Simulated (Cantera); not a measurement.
Feed: 1 mol CHF3, 0.24 mol Si, 0.25 mol H2, held at 2250 K and 0.0133 bar.

Method: chemical equilibrium by Gibbs-energy minimisation in Cantera with the NASA 1993 tables (ideal gas, pure condensed phases). Candidate condensed phases: C, C6H6, C7H8, C8H18, Si, SiC; 113 gas species. The tables' values for SiF3 are old estimates; treat these amounts as uncertain. Gases not in the tables: C2F6 and larger saturated fluorocarbons. Kinetics and transport are ignored.

Base state: HF 0.726, SiF4 0.116, F 0.0788, CF2 0.0653, CF4 0.0117, CF3 0.00136, CF 0.00109, SiF3 0.000197 (mole fractions); condensed: C(graphite).

Q: What changes in the equilibrium state with this change: temperature from 2250 K to 1923 K?

A: 
| species | before | after |
|---|---|---|
| HF | 0.726 | 0.791 |
| SiF4 | 0.116 | 0.127 |
| CF4 | 0.0117 | 0.0628 |
| F | 0.0788 | 0.00672 |
| CF2 | 0.0653 | 0.0125 |
| CF | 0.00109 | 2.10e-5 |
| SiF3 | 0.000197 | 1.01e-5 |
| H | 3.86e-5 | 2.33e-6 |
| CF3 | 0.00136 | 0.000624 |
| C(graphite), mol | 0.836 | 0.856 |
